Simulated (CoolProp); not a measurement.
A single-stage vapour-compression cycle with isopentane: evaporating at 273.15 K (dew point), condensing at 310.15 K (bubble point), superheat 10 K, subcooling 5 K, compressor efficiency 0.65, no pressure losses. Each further row changes one setting.

Computed with CoolProp (reference Helmholtz-energy equation of state, Lemmon 2006). It is a short technical equation, of lower accuracy than the large ones.

| case | cooling COP | pressure ratio | discharge temperature (K) | refrigerating effect (kJ/kg) | volumetric capacity (kJ/m³) |
|---|---|---|---|---|---|
| as stated | 4.35 | 3.99 | 327.4 | 308 | 332 |
| evaporating temperature 278.15 K | 5.23 | 3.22 | 325.8 | 316 | 414 |
| condensing temperature 305.15 K | 5.15 | 3.38 | 322.1 | 320 | 344 |
| subcooling 10 K | 4.52 | 3.99 | 327.4 | 320 | 344 |
| superheat 20 K | 4.42 | 3.99 | 337.5 | 324 | 337 |
| compressor efficiency 0.55 | 3.68 | 3.99 | 334.4 | 308 | 332 |
